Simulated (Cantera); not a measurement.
Reactions in the system N-O-Sr

Source: NASA polynomial tables (part measured, part estimated), evaluated in Cantera. Values are per mole of reaction as written; species without (g) are pure solids or liquids, kept so even where they would boil at 1 bar.

2 SrO + N(g) → 2 Sr + NO2(g)

| T (K) | ΔH° (kJ) | ΔS° (J/K) | ΔG° (kJ) | log10 K | condensed phases |
|---|---|---|---|---|---|
| 300 | 745.6 | 85.7 | 719.9 | -125.34 | SrO(s), Sr(s) |
| 548 | 740.3 | 72.9 | 700.4 | -66.76 | SrO(s), Sr(s) |
| 698 | 737.4 | 68.2 | 689.8 | -51.62 | SrO(s), Sr(s) |
| 848 | 736.3 | 66.7 | 679.8 | -41.87 | SrO(s), Sr(s) |
| 998 | 733.5 | 63.6 | 670.0 | -35.07 | SrO(s), Sr(s) |
| 1148 | 748.0 | 77.5 | 659.0 | -29.98 | SrO(s), Sr(l) |
| 1298 | 746.8 | 76.5 | 647.4 | -26.05 | SrO(s), Sr(l) |
| 1448 | 745.4 | 75.5 | 636.0 | -22.94 | SrO(s), Sr(l) |
| 1598 | 743.9 | 74.5 | 624.8 | -20.42 | SrO(s), Sr(l) |
| 1748 | 742.1 | 73.5 | 613.7 | -18.34 | SrO(s), Sr(l) |
| 1898 | 740.1 | 72.4 | 602.7 | -16.59 | SrO(s), Sr(l) |
| 2048 | 737.9 | 71.3 | 592.0 | -15.10 | SrO(s), Sr(l) |
